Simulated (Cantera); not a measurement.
Cantera with NASA thermochemical tables; ideal gases at 1 bar, condensed phases pure. Values are per mole of reaction as written; species without (g) are pure solids or liquids, kept so even where they would boil at 1 bar.

Task: Between 723 and 1073 K, where is each reaction favourable under standard conditions?
- 6 Na(g) + 2 O3(g) + 3 SO2(g) → 3 Na2SO4
- SO2(g) + 2 O(g) + 2 Na → Na2SO4
- O2(g) + Na2S → SO2(g) + 2 Na(g)

Result: 
- 6 Na(g) + 2 O3(g) + 3 SO2(g) → 3 Na2SO4: ΔG° is -3009 kJ at 723 K and -2487 kJ at 1073 K; it stays negative (K > 1). ΔH° is -4049 kJ and ΔS° -1456 J/K at 1073 K.
- SO2(g) + 2 O(g) + 2 Na → Na2SO4: ΔG° is -1211 kJ at 723 K and -1035 kJ at 1073 K; it stays negative (K > 1). ΔH° is -1564 kJ and ΔS° -493 J/K at 1073 K.
- O2(g) + Na2S → SO2(g) + 2 Na(g): ΔG° is 106 kJ at 723 K and 29 kJ at 1073 K; it stays positive (K < 1). ΔH° is 261 kJ and ΔS° 216 J/K at 1073 K.
